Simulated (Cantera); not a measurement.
Cantera with NASA thermochemical tables; ideal gases at 1 bar, condensed phases pure. Values are per mole of reaction as written; species without (g) are pure solids or liquids, kept so even where they would boil at 1 bar.

1.2 Ti + O₂(g) ⇌ 0.4 Ti₃O₅

```
T (K)  ΔH° (kJ)  ΔS° (J/K)  ΔG° (kJ)  log10 K
-----  --------  ---------  --------  -------
300      -983.7     -190.3    -926.6   161.33
423      -982.7     -187.5    -903.3   111.55
473      -976.8     -174.5    -894.3    98.75
523      -976.3     -173.5    -885.6    88.44
573         ___        ___       ___      ___
623         ___        ___       ___      ___
673         ___        ___       ___      ___
723      -974.4     -170.4    -851.2    61.49
773         ___        ___       ___      ___
```

### Question
What belongs in the gaps?

### Answer

- 573, ΔH° (kJ): -975.9
- 573, ΔS° (J/K): -172.7
- 573, ΔG° (kJ): -876.9
- 573, log10 K: 79.94
- 623, ΔH° (kJ): -975.4
- 623, ΔS° (J/K): -171.9
- 623, ΔG° (kJ): -868.3
- 623, log10 K: 72.80
- 673, ΔH° (kJ): -974.9
- 673, ΔS° (J/K): -171.1
- 673, ΔG° (kJ): -859.7
- 673, log10 K: 66.73
- 773, ΔH° (kJ): -973.9
- 773, ΔS° (J/K): -169.8
- 773, ΔG° (kJ): -842.7
- 773, log10 K: 56.94
